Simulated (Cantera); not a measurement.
Input: 1 mol SiH2Cl2, 0.7 mol C2H2, a varied amount of H2, held at 0.00120 bar.

Equilibrium computed with Cantera from the NASA thermochemical tables; the gas is ideal and each condensed phase is pure. Candidate condensed phases: C, C6H6, C7H8, C8H18, Si, SiC; 109 gas species. The tables' values for SiCl3 are old estimates. Rates play no part.

Stable condensed phases, one row left out:

```
T in K \ n(H2) in mol
          2.4  7.2   21   62  180  530 1600
   2673     A    A    B    B    B    B    B
   2473     A    A    A    A    B    B    B
   2273     C    A    A    A    B    B    B
   2073     C    C    C    C    A    A    B
   1673     C    C    C    C    C    C    C
   1473     C    C    C    C    C    C    C
   1273     C    C    C    C    C    C    C
   1073     C    C    C    C    C    C    C
```

A: C; B: gas only; C: C + SiC.

Give the row for 1873 K.

2.4: C + SiC; 7.2: C + SiC; 21: C + SiC; 62: C + SiC; 180: C + SiC; 530: C + SiC; 1600: SiC.
